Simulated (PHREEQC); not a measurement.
0.039 g of hydrous ferric oxide (600 m²/g; 0.2 weak and 0.005 strong sites per Fe, Dzombak-Morel constants, diffuse double layer) in 1 kg of water with 0.01 mol/kgw of an inert sodium salt and 0.086 mmol/kgw NaH2PO4 and 0.00022 mmol/kgw NaAsO2, at 25 °C; the pH is set by adding NaOH or the inert anion's acid. The system is closed to oxygen. No CO2 enters from the air. Precipitation was switched off in this run.

Base run: PHREEQC, ion-association model, wateq4f.dat. Each further column changes one thing. The table gives P sorbed (%).

```
pH     base  no electrostatic term (-no_edl)  background salt from 0.01 to 0.001 mol/kgw  oxide from 0.039 to 0.2 g/kgw  4.7e-05 mol/kgw CaCl2 added
-----  ----  -------------------------------  ------------------------------------------  -----------------------------  ---------------------------
3      90.0                             49.9                                        92.3                          100.0                         89.9
3.67   87.5                             51.7                                        89.4                          100.0                         87.5
4.33   82.8                             52.3                                        84.2                          100.0                         82.8
5      76.1                             53.8                                        77.0                          100.0                         76.1
5.67   68.2                             58.6                                        68.8                          100.0                         68.3
6.33   60.3                              ___                                        60.6                          100.0                         60.6
7      51.7                             76.3                                        51.9                           99.8                         52.6
7.67   39.8                             77.8                                        40.3                           97.6                         41.0
8.33   23.8                             75.3                                        24.4                           80.0                         25.5
9       9.1                             68.0                                         9.3                           38.5                          ___
9.67    1.6                             51.1                                         1.4                            7.7                          ___
10.33   0.1                             27.3                                         0.1                            0.8                          1.7
11      0.0                              8.7                                         0.0                            0.1                          0.2
```

Task: What belongs in the gaps?

Result: 
- 6.33, no electrostatic term (-no_edl): 68.1
- 9, 4.7e-05 mol/kgw CaCl2 added: 13.6
- 9.67, 4.7e-05 mol/kgw CaCl2 added: 6.7

H3PO4, which wateq4f.dat lacks, is added to it with the constant of phreeqc.dat. The oxide is taken as insoluble; below pH 4 it would dissolve. In at least one series the solution becomes supersaturated in solids that the run did not let form, among them Hydroxyapatite.
